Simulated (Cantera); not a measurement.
What does this Cantera script print?

```python
import numpy as np
import cantera as ct

gas_names = [...]  # 109 gases of nasa_gas.yaml made of C, Cl, H, Si
cond_names = """
    C(gr) C6H6(L) C7H8(L) C8H18(L),n-octa Si(cr) Si(L) SiC(b)
""".split()


# ... load() reads the species with a 1 bar reference pressure and builds the phases ...
atoms = {
    'SiH2Cl2': {'Si': 1, 'H': 2, 'CL': 2},
    'C2H2': {'C': 2, 'H': 2},
    'H2': {'H': 2},
}
top_T = {'C(gr)': 4500, 'SiC(b)': 3050}  # K; cautious upper limits of use, not melting points


# ... equilibrate(T, P, feed) seeds the gas with the atoms and calls Mixture.equilibrate('TP', solver="vcs", rtol=1e-11, max_steps=5000) ...
results = []
P = 1600  # Pa
for T in [1650, 1725, 1800, 1875, 1950, 2025, 2100, 2175, 2250, 2325, 2400, 2475]:
    for m in [190, 220, 260, 300, 350, 410, 480, 560, 650, 770, 900, 1000, 1200]:
        feed = {'SiH2Cl2': 1, 'C2H2': 0.24, 'H2': m}  # mol
        mix = equilibrate(T, P, feed)
        results.append((T, P, feed, dict(zip(mix.species_names, mix.species_moles))))

for T, P, feed, n in results:
    print(f"{T:7g} {feed['H2']:10.4g}  " + (" + ".join(c for c in cond_names if n.get(c, 0) > 1e-12) or "gas only"))
```

Result:

```
   1650        190  Si(cr) + SiC(b)
   1650        220  Si(cr) + SiC(b)
   1650        260  Si(cr) + SiC(b)
   1650        300  Si(cr) + SiC(b)
   1650        350  Si(cr) + SiC(b)
   1650        410  Si(cr) + SiC(b)
   1650        480  Si(cr) + SiC(b)
   1650        560  Si(cr) + SiC(b)
   1650        650  Si(cr) + SiC(b)
   1650        770  Si(cr) + SiC(b)
   1650        900  Si(cr) + SiC(b)
   1650       1000  Si(cr) + SiC(b)
   1650       1200  Si(cr) + SiC(b)
   1725        190  Si(L) + SiC(b)
   1725        220  Si(L) + SiC(b)
   1725        260  Si(L) + SiC(b)
   1725        300  Si(L) + SiC(b)
   1725        350  Si(L) + SiC(b)
   1725        410  Si(L) + SiC(b)
   1725        480  Si(L) + SiC(b)
   1725        560  Si(L) + SiC(b)
   1725        650  Si(L) + SiC(b)
   1725        770  Si(L) + SiC(b)
   1725        900  Si(L) + SiC(b)
   1725       1000  Si(L) + SiC(b)
   1725       1200  Si(L) + SiC(b)
   1800        190  Si(L) + SiC(b)
   1800        220  Si(L) + SiC(b)
   1800        260  Si(L) + SiC(b)
   1800        300  Si(L) + SiC(b)
   1800        350  Si(L) + SiC(b)
   1800        410  Si(L) + SiC(b)
   1800        480  Si(L) + SiC(b)
   1800        560  Si(L) + SiC(b)
   1800        650  Si(L) + SiC(b)
   1800        770  Si(L) + SiC(b)
   1800        900  Si(L) + SiC(b)
   1800       1000  Si(L) + SiC(b)
   1800       1200  Si(L) + SiC(b)
   1875        190  Si(L) + SiC(b)
   1875        220  Si(L) + SiC(b)
   1875        260  Si(L) + SiC(b)
   1875        300  Si(L) + SiC(b)
   1875        350  Si(L) + SiC(b)
   1875        410  Si(L) + SiC(b)
   1875        480  Si(L) + SiC(b)
   1875        560  Si(L) + SiC(b)
   1875        650  Si(L) + SiC(b)
   1875        770  SiC(b)
   1875        900  SiC(b)
   1875       1000  SiC(b)
   1875       1200  SiC(b)
   1950        190  Si(L) + SiC(b)
   1950        220  Si(L) + SiC(b)
   1950        260  Si(L) + SiC(b)
   1950        300  SiC(b)
   1950        350  SiC(b)
   1950        410  SiC(b)
   1950        480  SiC(b)
   1950        560  SiC(b)
   1950        650  SiC(b)
   1950        770  SiC(b)
   1950        900  SiC(b)
   1950       1000  SiC(b)
   1950       1200  SiC(b)
   2025        190  SiC(b)
   2025        220  SiC(b)
   2025        260  SiC(b)
   2025        300  SiC(b)
   2025        350  SiC(b)
   2025        410  SiC(b)
   2025        480  SiC(b)
   2025        560  SiC(b)
   2025        650  SiC(b)
   2025        770  SiC(b)
   2025        900  SiC(b)
   2025       1000  SiC(b)
   2025       1200  SiC(b)
   2100        190  SiC(b)
   2100        220  SiC(b)
   2100        260  SiC(b)
   2100        300  SiC(b)
   2100        350  SiC(b)
   2100        410  SiC(b)
   2100        480  SiC(b)
   2100        560  SiC(b)
   2100        650  gas only
   2100        770  gas only
   2100        900  gas only
   2100       1000  gas only
   2100       1200  gas only
   2175        190  SiC(b)
   2175        220  SiC(b)
   2175        260  gas only
   2175        300  gas only
   2175        350  gas only
   2175        410  gas only
   2175        480  gas only
   2175        560  gas only
   2175        650  gas only
   2175        770  gas only
   2175        900  gas only
   2175       1000  gas only
   2175       1200  gas only
   2250        190  gas only
   2250        220  gas only
   2250        260  gas only
   2250        300  gas only
   2250        350  gas only
   2250        410  gas only
   2250        480  gas only
   2250        560  gas only
   2250        650  gas only
   2250        770  gas only
   2250        900  gas only
   2250       1000  gas only
   2250       1200  gas only
   2325        190  gas only
   2325        220  gas only
   2325        260  gas only
   2325        300  gas only
   2325        350  gas only
   2325        410  gas only
   2325        480  gas only
   2325        560  gas only
   2325        650  gas only
   2325        770  gas only
   2325        900  gas only
   2325       1000  gas only
   2325       1200  gas only
   2400        190  gas only
   2400        220  gas only
   2400        260  gas only
   2400        300  gas only
   2400        350  gas only
   2400        410  gas only
   2400        480  gas only
   2400        560  gas only
   2400        650  gas only
   2400        770  gas only
   2400        900  gas only
   2400       1000  gas only
   2400       1200  gas only
   2475        190  gas only
   2475        220  gas only
   2475        260  gas only
   2475        300  gas only
   2475        350  gas only
   2475        410  gas only
   2475        480  gas only
   2475        560  gas only
   2475        650  gas only
   2475        770  gas only
   2475        900  gas only
   2475       1000  gas only
   2475       1200  gas only
```

Method: chemical equilibrium by Gibbs-energy minimisation in Cantera with the NASA 1993 tables (ideal gas, pure condensed phases). Mutual solubility and eutectic melting of coexisting phases are not modelled. The tables' values for SiCl3 are old estimates.
